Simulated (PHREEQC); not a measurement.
## Ultrapure water in contact with air or piping

Synthetic water in mg/L, 25 °C, pH 6.6, pe 8.7:

| constituent | mg/L |
|---|---|
| Na | 0.0197 |
| K | 0.00386 |
| Ca | 0.0236 |
| Mg | 0.00394 |
| Cl | 0.0588 |
| S(6) as SO4 | 0.0158 |
| Alkalinity as HCO3 | 0.0292 |
| Si as SiO2 | 0.000312 |
| Cu(2) | 0.000384 |
| O(0) (dissolved oxygen) | 0.000699 |
| Li | 6.24e-05 |
| Sr | 0.000536 |
| Ba | 8.46e-05 |

Valence states are taken as typed.

All values are PHREEQC results (ion-association model, phreeqc.dat), not measurements.

Q: Give the saturation index SI = log(IAP/K) of Quartz (SiO2), SiO2(a) (SiO2), before anything precipitates. Which could form?

A: Quartz -4.30; SiO2(a) -5.57. All of them are undersaturated.

The database's constant for dissolved Cu(OH)2 is higher than later reviews accept.

A positive SI says that a solid can form, not how fast.
